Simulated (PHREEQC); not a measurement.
A solution holds 0.006 mol/kgw K2SiO3 and 0.0066 mol/kgw MgSO4, at 25 °C. Closed to the air; pH follows from the charge balance.

All values are PHREEQC results (Pitzer model, pitzer.dat), not measurements.

Each row changes one thing in this solution. Precipitation was switched off in this run.

```
case                                              pH  Mg+2 (mol/kgw)  MgOH+ (mol/kgw)  SI of Brucite (Mg(OH)2)  SI of Epsomite (MgSO4:7H2O)
---------------------------------------------  -----  --------------  ---------------  -----------------------  ---------------------------
as made                                        11.55         0.00511          0.00149                    +3.34                        -3.34
diluted 100-fold with water                     9.92         6.52e-5          7.82e-7                    -1.50                        -6.60
MgSO4 from 0.0066 to 0.033 mol/kgw             11.26          0.0297          0.00325                    +3.34                          ___
diluted 10-fold with water                     10.75             ___          4.32e-5                    +1.06                        -4.80
K2SiO3 left out                                 6.96         0.00660          5.41e-8                    -5.67                          ___
K2SiO3 replaced by K2SO4 at the same molality   7.01         0.00660          5.09e-8                    -5.67                          ___
temperature from 25 to 30 °C                     ___         0.00506          0.00154                    +3.27                        -3.39
```

### Question
Complete the blanks.

### Answer

- MgSO4 from 0.0066 to 0.033 mol/kgw, SI of Epsomite (MgSO4:7H2O): -2.32
- diluted 10-fold with water, Mg+2 (mol/kgw): 0.000617
- K2SiO3 left out, SI of Epsomite (MgSO4:7H2O): -3.15
- K2SiO3 replaced by K2SO4 at the same molality, SI of Epsomite (MgSO4:7H2O): -3.02
- temperature from 25 to 30 °C, pH: 11.39

Some of these states are supersaturated (in Brucite, for instance).
